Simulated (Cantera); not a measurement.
## Premixed flame

A freely propagating, adiabatic, planar premixed flame of 9.52 % C2H6, 23.8 % O2, 66.7 % N2, unburnt at 375 K and 1350 Torr; mixture-averaged transport, grid criteria slope 0.08 and curve 0.16, no radiation.

Detailed kinetics in Cantera: GRI-Mech 3.0 (53 species, 325 reactions). Burning velocities carry a grid error of a few per cent, more on coarse grids.

```
z (mm)   T (K)  u (m/s)   x C2H6      x O2     x CH3     x HO2     x CH4      x NO
-------  -----  -------  -------  --------  --------  --------  --------  --------
-0.572     375    0.623   0.0951     0.238     <1e-8   5.60e-8   7.85e-7     <1e-8
-0.381     377    0.629   0.0946     0.236     <1e-8   1.12e-6   1.36e-5     <1e-8
-0.286     387    0.651   0.0938     0.234     <1e-8   6.92e-6   7.36e-5   1.51e-8
-0.191     481    0.823   0.0902     0.223   1.15e-7   8.29e-5  0.000615   2.28e-7
-0.0953   1023     1.84   0.0606     0.165  0.000290  0.000536   0.00413   5.69e-6
-0.0476   1500     2.80   0.0242     0.108   0.00307  0.000382   0.00721   1.50e-5
0         1912     3.67  0.00161    0.0509   0.00444  0.000113   0.00546   2.94e-5
0.0476    2125     4.10  1.11e-5    0.0189   0.00151   1.65e-5   0.00143   5.25e-5
0.0953    2202     4.25  1.49e-7   0.00675  0.000390   3.73e-6  0.000275   7.81e-5
0.191     2240     4.30    <1e-8   0.00134   2.29e-5   8.21e-7   1.32e-5  0.000113
0.381     2263     4.34    <1e-8  0.000525   2.55e-7   4.21e-7   1.46e-7  0.000137
0.762     2288     4.38    <1e-8  0.000324     <1e-8   2.61e-7     <1e-8  0.000148
1.52      2312     4.42    <1e-8  0.000170     <1e-8   1.30e-7     <1e-8  0.000152
```
x: mole fraction of selected species; z is measured from the peak of heat release.

```json
{
 "laminar_burning_velocity": "62.1 cm/s",
 "thermal_thickness": "0.191 mm",
 "peak x(CH3)": "0.00501",
 "peak x(HO2)": "0.000536",
 "peak x(CH4)": "0.00751",
 "grid_points": "152"
}
```
